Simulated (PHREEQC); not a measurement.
Part of a PHREEQC output (Pitzer model, pitzer.dat) (species under 1e-09 mol/kgw left out):

```
Initial solution 1.

-----------------------------Solution composition------------------------------

	Elements           Molality       Moles

	Cl                1.180e-01   1.180e-01
	Mg                5.900e-02   5.900e-02
	Na                2.600e+00   2.600e+00
	S(6)              3.300e+00   3.300e+00

----------------------------Description of solution----------------------------

                                       pH  =  -0.445      Charge balance
                                       pe  =   4.000
    Specific Conductance (µS/cm,  46°C)  = 407864
                        Density (g/cm³)  =   1.20703
                               Volume (L)  =   1.14864
                        Activity of water  =   0.870
                 Ionic strength (mol/kgw)  =   4.377e+00
                       Mass of water (kg)  =   1.000e+00
                 Total alkalinity (eq/kg)  =  -4.000e+00
                       Temperature (°C)  =  46.00
                  Electrical balance (eq)  =  -2.137e-09
 Percent error, 100*(Cat-|An|)/(Cat+|An|)  =  -0.00
                               Iterations  =  23
                         Gamma iterations  =   6
                      Osmotic coefficient  =   1.06966
                         Density of water  =   0.98979
                                  Total H  = 1.150124e+02
                                  Total O  = 6.870622e+01

----------------------------Distribution of species----------------------------

                                                    MacInnes  MacInnes
                                MacInnes       Log       Log       Log    mole V
   Species          Molality    Activity  Molality  Activity     Gamma  cm³/mol

   H+              1.150e+00   2.788e+00     0.061     0.445     0.385      0.00
   H2O             5.551e+01   8.700e-01     1.744    -0.060     0.000     18.20
Cl            1.180e-01
   Cl-             1.180e-01   7.077e-02    -0.928    -1.150    -0.222     20.16
Mg            5.900e-02
   Mg+2            5.900e-02   8.388e-02    -1.229    -1.076     0.153    -19.03
Na            2.600e+00
   Na+             2.600e+00   2.250e+00     0.415     0.352    -0.063      1.26
S(6)          3.300e+00
   HSO4-           2.850e+00   1.647e+00     0.455     0.217    -0.238     42.95
   SO4-2           4.500e-01   3.390e-03    -0.347    -2.470    -2.123     25.27

------------------------------Saturation indices-------------------------------

  Phase               SI** log IAP   log K(319 K,   1 atm)

  Bischofite       -8.07     -3.74    4.33  MgCl2:6H2O
  Brucite         -18.18    -28.82  -10.65  Mg(OH)2
  Epsomite         -2.25     -3.97   -1.72  MgSO4:7H2O
  H2O(g)           -1.06     -0.06    1.00  H2O
  Halite           -2.41     -0.80    1.61  NaCl
  Hexahydrite      -2.28     -3.91   -1.63  MgSO4:6H2O
  Kieserite        -2.93     -3.61   -0.68  MgSO4:H2O
  Leonhardite      -2.90     -3.79   -0.89  MgSO4:4H2O
  MgCl2_2H2O      -16.42     -3.50   12.92  MgCl2:2H2O
  MgCl2_4H2O      -10.17     -3.62    6.56  MgCl2:4H2O
  Mirabilite       -1.89     -2.37   -0.48  Na2SO4:10H2O
  Pentahydrite     -2.56     -3.85   -1.28  MgSO4:5H2O
  Thenardite       -1.36     -1.77   -0.40  Na2SO4

**For a gas, SI = log10(fugacity). Fugacity = pressure * phi / 1 atm.
  For ideal gases, phi = 1.
```

Problem. What share of the S does its main species hold, and what mean charge does dissolved S carry?

Solution. HSO4- holds 86 % of the S; over all its species the charge per S is -1.14.

Precipitation was switched off in this run. In brines, pH and single-ion activities rest on the MacInnes convention. Away from 25 °C the constants follow the database's enthalpies or fits; those with neither stay at their 25 °C values. Rows of some solids may be left out of the saturation table. The pe isn't typed and stays at its default of 4, so the indices of metals, sulfur and redox gases mean little. Solids whose constants lack an enthalpy keep their 25 °C log K in the table.
